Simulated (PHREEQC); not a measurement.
PHREEQC input (ion-association model, wateq4f.dat):

```
SOLUTION 1
  temp 25
  units mmol/kgw
  pH 7 charge
  S(6) 19.86
  Cu(2) 0.86
  Mn(2) 10
END
```

Output (species under 1e-10 mol/kgw left out):

```
Initial solution 1.

-----------------------------Solution composition------------------------------

	Elements           Molality       Moles

	Cu(2)             8.600e-04   8.600e-04
	Mn(2)             1.000e-02   1.000e-02
	S(6)              1.986e-02   1.986e-02

----------------------------Description of solution----------------------------

                                       pH  =   1.988      Charge balance
                                       pe  =   4.000
                        Activity of water  =   0.999
                 Ionic strength (mol/kgw)  =   4.510e-02
                       Mass of water (kg)  =   1.000e+00
                 Total alkalinity (eq/kg)  =  -1.800e-02
                       Temperature (°C)  =  25.00
                  Electrical balance (eq)  =   1.634e-11
 Percent error, 100*(Cat-|An|)/(Cat+|An|)  =   0.00
                               Iterations  =   9
                                  Total H  = 1.110304e+02
                                  Total O  = 5.558566e+01

----------------------------Distribution of species----------------------------

                                               Log       Log       Log    mole V
   Species          Molality    Activity  Molality  Activity     Gamma  cm³/mol

   H+              1.197e-02   1.027e-02    -1.922    -1.988    -0.067      0.00
   H2O             5.551e+01   9.993e-01     1.744    -0.000     0.000     18.07
Cu(2)         8.600e-04
   Cu+2            5.735e-04   2.838e-04    -3.241    -3.547    -0.305     (0)
   CuSO4           2.865e-04   2.895e-04    -3.543    -3.538     0.005     (0)
   CuOH+           3.357e-10   2.762e-10    -9.474    -9.559    -0.085     (0)
Mn(2)         1.000e-02
   Mn+2            6.968e-03   3.449e-03    -2.157    -2.462    -0.305     (0)
   MnSO4           3.032e-03   3.064e-03    -2.518    -2.514     0.005     (0)
S(6)          1.986e-02
   SO4-2           1.051e-02   4.996e-03    -1.978    -2.301    -0.323     (0)
   HSO4-           6.031e-03   4.988e-03    -2.220    -2.302    -0.082     (0)
   MnSO4           3.032e-03   3.064e-03    -2.518    -2.514     0.005     (0)
   CuSO4           2.865e-04   2.895e-04    -3.543    -3.538     0.005     (0)

------------------------------Saturation indices-------------------------------

  Phase               SI** log IAP   log K(298 K,   1 atm)

  Antlerite       -13.28     -4.99    8.29  Cu3(OH)4SO4
  Birnessite      -30.11     13.49   43.60  MnO2
  Brochantite     -19.90     -4.56   15.34  Cu4(OH)6SO4
  Chalcanthite     -3.21     -5.85   -2.64  CuSO4:5H2O
  Cu(OH)2          -8.21      0.43    8.64  Cu(OH)2
  CuOCuSO4        -16.95     -5.42   11.53  CuO:CuSO4
  CuSO4            -8.86     -5.85    3.01  CuSO4
  H2(g)           -11.98    -15.13   -3.15  H2
  H2O(g)           -1.51     -0.00    1.51  H2O
  Hausmannite     -44.51     16.52   61.03  Mn3O4
  Langite         -21.35     -4.56   16.79  Cu4(OH)6SO4:H2O
  Manganite       -17.84      7.50   25.34  MnOOH
  MnSO4            -7.43     -4.76    2.67  MnSO4
  Nsutite         -29.07     13.49   42.56  MnO2
  O2(g)           -59.23    -62.13   -2.89  O2
  Pyrochroite     -13.69      1.51   15.20  Mn(OH)2
  Pyrolusite      -27.89     13.49   41.38  MnO2
  Tenorite         -7.19      0.43    7.62  CuO

**For a gas, SI = log10(fugacity). Fugacity = pressure * phi / 1 atm.
  For ideal gases, phi = 1.
```

No solid was allowed to form. Rows of some solids may be left out of the saturation table. The pe isn't typed and stays at its default of 4, so the indices of metals, sulfur and redox gases mean little.
